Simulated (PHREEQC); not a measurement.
Solution (25 °C): 0.0019 mol KOH, 0.00055 mol KCl and 0.002 mol NaCl per kg of water. It is in equilibrium with CO2 at log p = -2 (atm). Otherwise closed; pH follows from the charge balance.

All values are PHREEQC results (ion-association model, phreeqc.dat), not measurements.

Each row changes one thing in this solution. This is a speciation only: nothing precipitates in the calculation.

| case | pH | ionic strength (mol/kgw) | CO3-2 (mol/kgw) | SI of Sylvite (KCl) |
|---|---|---|---|---|
| as made | 7.07 | 0.00445 | 1.28e-6 | -6.17 |
| NaCl left out | 7.08 | 0.00245 | 1.24e-6 | -6.82 |
| KCl left out | 7.07 | 0.00390 | 1.27e-6 | -6.38 |
| 0.00011 mol/kgw H3PO4 added | 7.03 | 0.00450 | 1.08e-6 | -6.17 |
